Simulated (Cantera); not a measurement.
Feed: 1 mol CH₃SiH₃, a varied amount of H₂, held at 0.150 bar.

These are equilibrium values from Cantera (NASA tables, ideal gas, pure condensed phases), not measurements of a reactor. Candidate condensed phases: C, C₆H₆, C₇H₈, C₈H₁₈, Si, SiC; 87 gas species. The feed counts by its element totals alone. Mutual solubility and eutectic melting of coexisting phases are not modelled. Kinetics and transport are ignored.

Question: What condenses at these points (T in K, n(H₂) in mol): (1675, 57); (1525, 230); (1325, 110); (1725, 57); (1625, 230)?

Answer: 
| T (K) | n(H₂) in mol | condensed phases | Si condensed (%) |
|---|---|---|---|
| 1675 | 57 | SiC | 100.0 |
| 1525 | 230 | SiC | 99.9 |
| 1325 | 110 | Si + SiC | 100.0 |
| 1725 | 57 | SiC | 99.9 |
| 1625 | 230 | SiC | 99.9 |
